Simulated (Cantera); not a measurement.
**Reactions in the system C-Cl-H-Ti**

Source: NASA polynomial tables (part measured, part estimated), evaluated in Cantera. Values are per mole of reaction as written; species without (g) are pure solids or liquids, kept so even where they would boil at 1 bar. TiC: taken at fixed stoichiometry.

C₂H₄(g) + TiCl₄ → TiC + CH₄(g) + 2 Cl₂(g)

| T (K) | ΔH° (kJ) | ΔS° (J/K) | ΔG° (kJ) | log10 K |
|---|---|---|---|---|
| 423 | 487.0 | 168.1 | 415.8 | -51.35 |
| 448 | 485.8 | 165.5 | 411.7 | -48.00 |
| 473 | 484.7 | 163.0 | 407.6 | -45.01 |
| 498 | 483.5 | 160.6 | 403.5 | -42.32 |
| 523 | 482.4 | 158.4 | 399.5 | -39.90 |
| 548 | 481.2 | 156.2 | 395.6 | -37.71 |

CH₂Cl₂(g) + CH₄(g) + TiCl₂ → 2 CH₃(g) + TiCl₄(g)

```json
[
 {"T (K)": "423", "ΔH° (kJ)": "217.7", "ΔS° (J/K)": "203.3", "ΔG° (kJ)": "131.7", "log10 K": "-16.26"},
 {"T (K)": "448", "ΔH° (kJ)": "217.9", "ΔS° (J/K)": "203.7", "ΔG° (kJ)": "126.6", "log10 K": "-14.76"},
 {"T (K)": "473", "ΔH° (kJ)": "218.0", "ΔS° (J/K)": "204.1", "ΔG° (kJ)": "121.5", "log10 K": "-13.42"},
 {"T (K)": "498", "ΔH° (kJ)": "218.2", "ΔS° (J/K)": "204.3", "ΔG° (kJ)": "116.4", "log10 K": "-12.21"},
 {"T (K)": "523", "ΔH° (kJ)": "218.2", "ΔS° (J/K)": "204.5", "ΔG° (kJ)": "111.3", "log10 K": "-11.11"},
 {"T (K)": "548", "ΔH° (kJ)": "218.3", "ΔS° (J/K)": "204.5", "ΔG° (kJ)": "106.2", "log10 K": "-10.12"}
]
```
